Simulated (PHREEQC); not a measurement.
PHREEQC input (Pitzer model, pitzer.dat):

```
SOLUTION 1
  temp 20
  units mol/kgw
  pH 7 charge
  S(6) 0.43
  C(4) 0.013
  Na 0.013
  Cl 0.142
  Mg 0.071
END
```

Output:

```
Initial solution 1.

-----------------------------Solution composition------------------------------

	Elements           Molality       Moles

	C(4)              1.300e-02   1.300e-02
	Cl                1.420e-01   1.420e-01
	Mg                7.100e-02   7.100e-02
	Na                1.300e-02   1.300e-02
	S(6)              4.300e-01   4.300e-01

----------------------------Description of solution----------------------------

                                       pH  =   0.342      Charge balance
                                       pe  =   4.000
    Specific Conductance (µS/cm,  20°C)  = 134053
                        Density (g/cm³)  =   1.03096
                               Volume (L)  =   1.01827
                        Activity of water  =   0.980
                 Ionic strength (mol/kgw)  =   8.837e-01
                       Mass of water (kg)  =   1.000e+00
                 Total alkalinity (eq/kg)  =  -8.470e-01
                       Total CO2 (mol/kg)  =   1.300e-02
                       Temperature (°C)  =  20.00
                  Electrical balance (eq)  =   1.175e-09
 Percent error, 100*(Cat-|An|)/(Cat+|An|)  =   0.00
                               Iterations  =  22
                         Gamma iterations  =   5
                      Osmotic coefficient  =   0.91244
                         Density of water  =   0.99820
                                  Total H  = 1.118594e+02
                                  Total O  = 5.725222e+01

----------------------------Distribution of species----------------------------

                                                    MacInnes  MacInnes
                                MacInnes       Log       Log       Log    mole V
   Species          Molality    Activity  Molality  Activity     Gamma  cm³/mol

   H+              5.374e-01   4.546e-01    -0.270    -0.342    -0.073      0.00
   OH-             3.753e-14   1.476e-14   -13.426   -13.831    -0.405     -2.55
   H2O             5.551e+01   9.804e-01     1.744    -0.009     0.000     18.05
C(4)          1.300e-02
   CO2             1.300e-02   1.357e-02    -1.886    -1.867     0.019     34.19
   HCO3-           2.865e-08   1.244e-08    -7.543    -7.905    -0.362     26.73
   CO3-2           2.939e-17   1.125e-18   -16.532   -17.949    -1.417     -0.41
   MgCO3           1.834e-17   1.834e-17   -16.737   -16.737     0.000    -17.08
Cl            1.420e-01
   Cl-             1.420e-01   8.663e-02    -0.848    -1.062    -0.215     18.71
Mg            7.100e-02
   Mg+2            7.100e-02   2.065e-02    -1.149    -1.685    -0.536    -20.13
   MgOH+           6.520e-14   4.436e-14   -13.186   -13.353    -0.167     (0)
   MgCO3           1.834e-17   1.834e-17   -16.737   -16.737     0.000    -17.08
Na            1.300e-02
   Na+             1.300e-02   1.030e-02    -1.886    -1.987    -0.101     -0.61
S(6)          4.300e-01
   HSO4-           3.096e-01   2.159e-01    -0.509    -0.666    -0.157     40.66
   SO4-2           1.204e-01   5.720e-03    -0.920    -2.243    -1.323     18.38

------------------------------Saturation indices-------------------------------

  Phase               SI** log IAP   log K(293 K,   1 atm)

  Bischofite       -8.52     -3.86    4.65  MgCl2:6H2O
  Brucite         -18.41    -29.35  -10.94  Mg(OH)2
  Burkeite        -33.59    -34.36   -0.77  Na6CO3(SO4)2
  CO2(g)           -0.46     -1.87   -1.41  CO2
  Epsomite         -2.10     -3.99   -1.89  MgSO4:7H2O
  H2O(g)           -1.64     -0.01    1.63  H2O
  Halite           -4.62     -3.05    1.57  NaCl
  Hexahydrite      -2.43     -3.98   -1.55  MgSO4:6H2O
  Kieserite        -3.75     -3.94   -0.18  MgSO4:H2O
  Leonhardite      -3.08     -3.96   -0.89  MgSO4:4H2O
  Magnesite       -11.82    -19.63   -7.82  MgCO3
  MgCl2_2H2O      -18.81     -3.83   14.98  MgCl2:2H2O
  MgCl2_4H2O      -10.92     -3.84    7.08  MgCl2:4H2O
  Mirabilite       -4.84     -6.30   -1.46  Na2SO4:10H2O
  Nahcolite        -9.54    -20.28  -10.74  NaHCO3
  Natron          -21.18    -22.01   -0.82  Na2CO3:10H2O
  Pentahydrite     -2.69     -3.97   -1.28  MgSO4:5H2O
  Thenardite       -5.94     -6.22   -0.28  Na2SO4
  Trona           -30.83    -42.22  -11.38  Na3H(CO3)2:2H2O

**For a gas, SI = log10(fugacity). Fugacity = pressure * phi / 1 atm.
  For ideal gases, phi = 1.
```

No solid was allowed to form. Complexes and solids missing from the database can't appear. Rows of some solids may be left out of the saturation table. The pe isn't typed and stays at its default of 4, so the indices of metals, sulfur and redox gases mean little.
